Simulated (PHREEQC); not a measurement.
Synthetic water in mg/kgw, 20 °C, pH 2.92, pe 9.3:

```tsv
constituent	mg/kgw
Na	1630
K	191
Ca	309
Mg	103
Cl	695
S(6) as SO4	3950
Ba	2.75
Mn(2)	9.01
```

Cl is adjusted to close the charge balance.
Valence states are taken as typed.

All values are PHREEQC results (ion-association model, phreeqc.dat), not measurements.

Question: The ionic strength comes out as 0.125 mol/kgw. What activity coefficients do KSO4-, CaHSO4+, MnCl+, Ca+2, H+ get?

Answer: KSO4- 0.78, CaHSO4+ 0.77, MnCl+ 0.77, Ca+2 0.37, H+ 0.82.

Precipitation was switched off in this run. Saturation is exceeded, for instance for Barite; the values hold only as long as no solid forms.
